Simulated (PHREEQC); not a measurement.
Make-up at 45 °C: 3 mmol/kgw BaCl2 and 0.74 mmol/kgw Na2SO4. Closed to the air; pH follows from the charge balance.

Equilibrium calculation in PHREEQC: ion-association model, phreeqc.dat.

No solid was allowed to form.

Problem. Order these S species by the share of S that they hold, largest first: BaSO4, SO4-2, NaSO4-.

Solution. SO4-2 (63 %), BaSO4 (37 %), NaSO4- (0.34 %)

The ionic strength is 0.0101 mol/kgw. The solution is supersaturated, for example in Barite, so a real one may precipitate; this is no full list. Species that the database lacks are ignored. At this temperature some constants are extrapolated from 25 °C, and those without enthalpy data are left unchanged.
